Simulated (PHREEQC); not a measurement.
PHREEQC input (ion-association model, phreeqc.dat):

```
SOLUTION 1
  temp 20
  units mmol/kgw
  pH 7 charge
  N(5) 0.74
  Mn(2) 0.37
END
```

Output (species under 1e-10 mol/kgw left out):

```
Initial solution 1.

-----------------------------Solution composition------------------------------

	Elements           Molality       Moles

	Mn(2)             3.700e-04   3.700e-04
	N(5)              7.400e-04   7.400e-04

----------------------------Description of solution----------------------------

                                       pH  =   6.955      Charge balance
                                       pe  =   4.000
    Specific Conductance (µS/cm,  20°C)  = 78
                        Density (g/cm³)  =   0.99826
                               Volume (L)  =   1.00181
                        Activity of water  =   1.000
                 Ionic strength (mol/kgw)  =   1.110e-03
                       Mass of water (kg)  =   1.000e+00
                 Total alkalinity (eq/kg)  =   2.560e-20
                       Temperature (°C)  =  20.00
                  Electrical balance (eq)  =  -2.756e-19
 Percent error, 100*(Cat-|An|)/(Cat+|An|)  =  -0.00
                               Iterations  =   4
                                  Total H  = 1.110124e+02
                                  Total O  = 5.550844e+01

----------------------------Distribution of species----------------------------

                                               Log       Log       Log    mole V
   Species          Molality    Activity  Molality  Activity     Gamma  cm³/mol

   H+              1.149e-07   1.109e-07    -6.940    -6.955    -0.015      0.00
   OH-             6.408e-08   6.173e-08    -7.193    -7.210    -0.016     -4.33
   H2O             5.551e+01   1.000e+00     1.744    -0.000     0.000     18.05
Mn(2)         3.700e-04
   Mn+2            3.699e-04   3.198e-04    -3.432    -3.495    -0.063    -21.08
   MnOH+           5.081e-08   4.897e-08    -7.294    -7.310    -0.016     (0)
   Mn(NO3)2        6.540e-10   6.541e-10    -9.184    -9.184     0.000     42.45
N(5)          7.400e-04
   NO3-            7.400e-04   7.127e-04    -3.131    -3.147    -0.016     28.98
   Mn(NO3)2        6.540e-10   6.541e-10    -9.184    -9.184     0.000     42.45

------------------------------Saturation indices-------------------------------

  Phase               SI** log IAP   log K(293 K,   1 atm)

  H2(g)           -21.95    -25.04   -3.09  H2
  H2O(g)           -1.63     -0.00    1.63  H2O
  Hausmannite      -9.13     53.16   62.29  Mn3O4
  Manganite        -3.97     21.37   25.34  MnOOH
  O2(g)           -41.09    -43.94   -2.85  O2
  Pyrochroite      -4.78     10.42   15.20  Mn(OH)2
  Pyrolusite       -9.87     32.33   42.19  MnO2:H2O

**For a gas, SI = log10(fugacity). Fugacity = pressure * phi / 1 atm.
  For ideal gases, phi = 1.
```

This is a speciation only: nothing precipitates in the calculation. Species that the database lacks are ignored. Rows of some solids may be left out of the saturation table. The pe isn't typed and stays at its default of 4, so the indices of metals, sulfur and redox gases mean little.
